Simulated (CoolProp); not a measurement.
A single-stage vapour-compression cycle with the fluid: evaporating at 228.15 K (dew point), condensing at 271.15 K (bubble point), superheat 10 K, subcooling 2 K, compressor efficiency 0.6, no pressure losses. The same conditions are run with several fluids, on thermodynamics alone (safety and materials aside).

Model: reference Helmholtz-energy equation of state of each fluid (R1234ze(E): Thol 2016; isobutane: Bücker 2006; ammonia: Gao 2020; R227EA: Lemmon 2016; trans-2-butene: Lemmon 2005; R407C: Lemmon 2003), in CoolProp. Blends and air are pseudo-pure fits.

| fluid | cooling COP | pressure ratio | discharge temperature (K) | refrigerating effect (kJ/kg) | volumetric capacity (kJ/m³) |
|---|---|---|---|---|---|
| R1234ze(E) | 2.72 | 7.20 | 313.6 | 165 | 270 |
| isobutane | 2.76 | 6.61 | 314.0 | 318 | 209 |
| ammonia | 2.56 | 7.31 | 459.3 | 1240 | 590 |
| R227EA | 2.64 | 7.46 | 295.2 | 107 | 226 |
| trans-2-butene | 2.79 | 7.79 | 327.7 | 371 | 123 |
| R407C | 2.25 | 8.05 | 350.5 | 198 | 584 |
